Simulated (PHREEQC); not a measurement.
Solution (20 °C): 1.3 mmol/kgw Sr(OH)2. Closed to the air; pH follows from the charge balance.

All values are PHREEQC results (ion-association model, phreeqc.dat), not measurements.

Each row changes one thing in this solution. No solid was allowed to form.

| case | pH | SrOH+ (mol/kgw) |
|---|---|---|
| as made | 11.55 | 1.90e-5 |
| diluted 5-fold with water | 10.87 | 8.90e-7 |
| Sr(OH)2 from 0.0013 to 0.00026 mol/kgw | 10.87 | 8.90e-7 |
| temperature from 20 to 80 °C | 9.97 | 5.00e-7 |
| 0.00078 mol/kgw Li2SO4 added | 11.54 | 1.69e-5 |
| Sr(OH)2 from 0.0013 to 0.00013 mol/kgw | 10.57 | 2.31e-7 |
| diluted 10-fold with water | 10.57 | 2.31e-7 |

Some of these states are supersaturated (in Celestite, for instance). Away from 25 °C the constants follow the database's enthalpies or fits; those with neither stay at their 25 °C values.
